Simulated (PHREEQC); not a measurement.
# Brine (model solution)

Consider water at 25 °C with 3.9 mol NaCl, 0.14 mol MnCl2 and 0.11 mol LiCl per kg of water. It is in equilibrium with CO2 at log p = 0 (atm). Otherwise closed; pH follows from the charge balance.

Model: Pitzer model, pitzer.dat, run in PHREEQC.

Give the saturation index SI = log(IAP/K) of Nahcolite (NaHCO3), Halite (NaCl), before anything precipitates. Which could form?

Nahcolite -3.42; Halite -0.53. All of them are undersaturated. (pH 3.41.)

In brines, pH and single-ion activities rest on the MacInnes convention.

A positive SI says that a solid can form, not how fast.
